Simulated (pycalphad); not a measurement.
All values are pycalphad results on the COST 507 light-alloy database (1999) (1 atm), not direct measurements. No gas phase is included, though pure Mn would boil below 2350 K. These are 1990s assessments: newer ones move some temperatures and phases. Kinetics are ignored, which matters at the lower temperatures.

Task: How does the equilibrium phase assembly of Mn-62.62Si (at.%) change on cooling from 2350 K to 550 K?

Result: 
| T (K) | phases above | phases below |
|---|---|---|
| 1442.0 | liquid | liquid + MNSI |
| 1423.4 | liquid + MNSI | MN11SI19 + MNSI |
Changes were sought between steps of 100 K, so a narrower field can be missed.

Database names, with the compositions (at.%) that they take in these runs: MN11SI19: Si 63 Mn 37; MNSI: Mn 50 Si 50.
